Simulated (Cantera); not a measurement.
Cantera with NASA thermochemical tables; ideal gases at 1 bar, condensed phases pure. Values are per mole of reaction as written; species without (g) are pure solids or liquids, kept so even where they would boil at 1 bar. TiO: taken at fixed stoichiometry.

Ti4O7 + 3 TiCl2 ⇌ 7 TiO(g) + 3 Cl2(g)

```tsv
T (K)	ΔH° (kJ)	ΔS° (J/K)	ΔG° (kJ)	log10 K
375	5324.1	1819.9	4641.6	-646.53
425	___	___	___	___
475	___	___	___	___
525	5305.4	1778.2	4371.8	-434.97
575	5298.4	1765.6	4283.2	-389.10
625	5291.3	1753.6	4195.3	-350.62
675	___	___	___	___
725	5276.2	1731.3	4021.1	-289.70
775	5268.4	1720.9	3934.7	-265.19
825	5260.4	1710.8	3848.9	-243.69
875	5252.2	1701.2	3763.7	-224.67
```

Task: What belongs in the gaps?

Result: 
- 425, ΔH° (kJ): 5318.3
- 425, ΔS° (J/K): 1805.4
- 425, ΔG° (kJ): 4551.0
- 425, log10 K: -559.33
- 475, ΔH° (kJ): 5312.0
- 475, ΔS° (J/K): 1791.5
- 475, ΔG° (kJ): 4461.1
- 475, log10 K: -490.56
- 675, ΔH° (kJ): 5283.9
- 675, ΔS° (J/K): 1742.2
- 675, ΔG° (kJ): 4107.9
- 675, log10 K: -317.88
